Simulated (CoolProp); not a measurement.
The fluid at 293.15 K and 3.34 MPa is throttled through a valve to 1.92 MPa with no heat exchange. The same conditions are run with several fluids, on thermodynamics alone (safety and materials aside).

Values from CoolProp's reference Helmholtz-energy equation of state of each fluid (sulfur hexafluoride: Guder 2009; ethylbenzene: Zhou 2012; propylene: Lemmon 2013; 1-butene: Lemmon 2005; R1123: Akasaka 2020).

Task: Rank sulfur hexafluoride, ethylbenzene, propylene, 1-butene, R1123 by temperature change (K), highest first.

Result: ethylbenzene (+0.7), 1-butene (+0.4), propylene (+0.1), R1123 (-0.5), sulfur hexafluoride (-3.6)

| fluid | final phase | final density (kg/m³) |
|---|---|---|
| sulfur hexafluoride | two-phase, vapour fraction 0.045 | 1070 |
| ethylbenzene | liquid | 868 |
| propylene | liquid | 517 |
| 1-butene | liquid | 597 |
| R1123 | liquid | 1030 |
